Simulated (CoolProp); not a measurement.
The fluid at 245.46 K and 0.232 MPa flows at 0.075 m/s in a round tube of 4.6 mm bore and 0.25 µm roughness, fully developed (64/Re and Nu = 3.66 if laminar; Colebrook and Gnielinski if turbulent). The same conditions are run with several fluids, on thermodynamics alone (safety and materials aside).

The numbers come from the reference Helmholtz-energy equation of state of each fluid (R142b: Lemmon 2006; n-pentane: Thol 2019; n-hexane: Thol 2019; R1234ze(E): Thol 2016; R134a: Tillner-Roth 1994) in CoolProp.

```tsv
fluid	Reynolds number	Darcy friction factor	pressure drop (Pa/m)	heat-transfer coefficient (W/(m² K))	mass flow (kg/h)
R142b	998	0.0642	48.4	80.8	5.54
n-pentane	756	0.0846	34.8	105	3.01
n-hexane	446	0.144	61.6	110	3.15
R1234ze(E)	1220	0.0524	42.2	74.5	5.91
R134a	1230	0.0521	44.0	83.3	6.20
```

Transport values come from each fluid's own correlations; those of R142b, n-pentane, R1234ze(E), R134a are estimates that may be off by 10 % or more.
